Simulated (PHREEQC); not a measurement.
Part of a PHREEQC output (ion-association model, wateq4f.dat) (species under 1e-09 mol/kgw left out):

```
Initial solution 1.

-----------------------------Solution composition------------------------------

	Elements           Molality       Moles

	Br                3.400e-01   3.400e-01
	Cl                9.500e-02   9.500e-02
	F                 2.200e-04   2.200e-04
	K                 1.100e-04   1.100e-04
	Na                9.500e-02   9.500e-02
	S(-2)             8.300e-04   8.300e-04
	Zn                1.700e-01   1.700e-01

----------------------------Description of solution----------------------------

                                       pH  =   3.184      Charge balance
                                       pe  =   4.000
                        Activity of water  =   0.988
                 Ionic strength (mol/kgw)  =   5.793e-01
                       Mass of water (kg)  =   1.000e+00
                 Total alkalinity (eq/kg)  =  -1.100e-04
                       Temperature (°C)  =  25.00
                  Electrical balance (eq)  =   2.212e-09
 Percent error, 100*(Cat-|An|)/(Cat+|An|)  =   0.00
                               Iterations  =   9
                                  Total H  = 1.110142e+02
                                  Total O  = 5.550622e+01

----------------------------Distribution of species----------------------------

                                               Log       Log       Log    mole V
   Species          Molality    Activity  Molality  Activity     Gamma  cm³/mol

   H+              8.626e-04   6.552e-04    -3.064    -3.184    -0.119      0.00
   H2O             5.551e+01   9.883e-01     1.744    -0.005     0.000     18.07
Br            3.400e-01
   Br-             3.363e-01   2.482e-01    -0.473    -0.605    -0.132     (0)
   ZnBr+           3.325e-03   2.455e-03    -2.478    -2.610    -0.132     (0)
   ZnBr2           2.123e-04   2.426e-04    -3.673    -3.615     0.058     (0)
Cl            9.500e-02
   Cl-             8.576e-02   5.432e-02    -1.067    -1.265    -0.198     (0)
   ZnCl+           8.593e-03   5.496e-03    -2.066    -2.260    -0.194     (0)
   ZnCl2           2.736e-04   3.126e-04    -3.563    -3.505     0.058     (0)
   ZnCl3-          2.979e-05   1.905e-05    -4.526    -4.720    -0.194     (0)
   ZnCl4-2         2.541e-06   5.187e-07    -5.595    -6.285    -0.690     (0)
   ZnOHCl          8.926e-08   1.020e-07    -7.049    -6.991     0.058     (0)
F             2.200e-04
   F-              1.099e-04   6.822e-05    -3.959    -4.166    -0.207     (0)
   HF              5.866e-05   6.703e-05    -4.232    -4.174     0.058     (0)
   ZnF+            4.907e-05   3.623e-05    -4.309    -4.441    -0.132     (0)
   NaF             2.307e-06   2.636e-06    -5.637    -5.579     0.058     (0)
   HF2-            2.826e-08   1.755e-08    -7.549    -7.756    -0.207     (0)
   H2F2            1.025e-08   1.171e-08    -7.989    -7.931     0.058     (0)
K             1.100e-04
   K+              1.100e-04   6.967e-05    -3.959    -4.157    -0.198     (0)
Na            9.500e-02
   Na+             9.500e-02   6.715e-02    -1.022    -1.173    -0.151     (0)
   NaF             2.307e-06   2.636e-06    -5.637    -5.579     0.058     (0)
S(-2)         8.300e-04
   Zn(HS)2         4.056e-04   4.634e-04    -3.392    -3.334     0.058     (0)
   H2S             1.886e-05   2.155e-05    -4.724    -4.667     0.058     (0)
   HS-             6.060e-09   3.762e-09    -8.218    -8.425    -0.207     (0)
Zn            1.700e-01
   Zn+2            1.571e-01   3.760e-02    -0.804    -1.425    -0.621     (0)
   ZnCl+           8.593e-03   5.496e-03    -2.066    -2.260    -0.194     (0)
   ZnBr+           3.325e-03   2.455e-03    -2.478    -2.610    -0.132     (0)
   Zn(HS)2         4.056e-04   4.634e-04    -3.392    -3.334     0.058     (0)
   ZnCl2           2.736e-04   3.126e-04    -3.563    -3.505     0.058     (0)
   ZnBr2           2.123e-04   2.426e-04    -3.673    -3.615     0.058     (0)
   ZnF+            4.907e-05   3.623e-05    -4.309    -4.441    -0.132     (0)
   ZnCl3-          2.979e-05   1.905e-05    -4.526    -4.720    -0.194     (0)
   ZnCl4-2         2.541e-06   5.187e-07    -5.595    -6.285    -0.690     (0)
   ZnOHCl          8.926e-08   1.020e-07    -7.049    -6.991     0.058     (0)
   ZnOH+           8.422e-08   6.218e-08    -7.075    -7.206    -0.132     (0)

------------------------------Saturation indices-------------------------------

  Phase               SI** log IAP   log K(298 K,   1 atm)

  H2(g)           -14.37    -17.52   -3.15  H2
  H2O(g)           -1.52     -0.01    1.51  H2O
  H2S(g)           -3.67     -4.67   -1.00  H2S
  Halite           -4.02     -2.44    1.58  NaCl
  O2(g)           -54.46    -57.36   -2.89  O2
  Sphalerite        4.95     -6.67  -11.62  ZnS
  Sulfur            4.87    -10.16  -15.03  S
  Wurtzite          3.02     -6.67   -9.68  ZnS
  Zincite(c)       -6.20      4.94   11.14  ZnO
  Zn(OH)2-a        -7.52      4.93   12.45  Zn(OH)2
  Zn(OH)2-b        -6.82      4.93   11.75  Zn(OH)2
  Zn(OH)2-c        -7.27      4.93   12.20  Zn(OH)2
  Zn(OH)2-e        -6.57      4.93   11.50  Zn(OH)2
  Zn(OH)2-g        -6.78      4.93   11.71  Zn(OH)2
  Zn2(OH)3Cl       -9.78      5.42   15.20  Zn2(OH)3Cl
  Zn5(OH)8Cl2     -22.73     15.77   38.50  Zn5(OH)8Cl2
  ZnBr2:2H2O       -7.86     -2.65    5.21  ZnBr2:2H2O
  ZnCl2           -10.98     -3.95    7.03  ZnCl2
  ZnF2             -8.24     -9.76   -1.52  ZnF2
  ZnMetal         -35.18     -9.42   25.76  Zn
  ZnO(a)           -6.37      4.94   11.31  ZnO
  ZnS(a)            2.39     -6.67   -9.05  ZnS

**For a gas, SI = log10(fugacity). Fugacity = pressure * phi / 1 atm.
  For ideal gases, phi = 1.
```

Question: What share of the F does its main species hold, and what mean charge does dissolved F carry?

Answer: F- holds 50 % of the F; over all its species the charge per F is -0.28.

Precipitation was switched off in this run. Examples of supersaturated solids here: ZnS(a), Sphalerite (slow to form). Others may be too. Complexes and solids missing from the database can't appear. The polysulfide entries of wateq4f.dat were taken out for this run. Rows of some solids may be left out of the saturation table. The pe isn't typed and stays at its default of 4, so the indices of metals, sulfur and redox gases mean little.
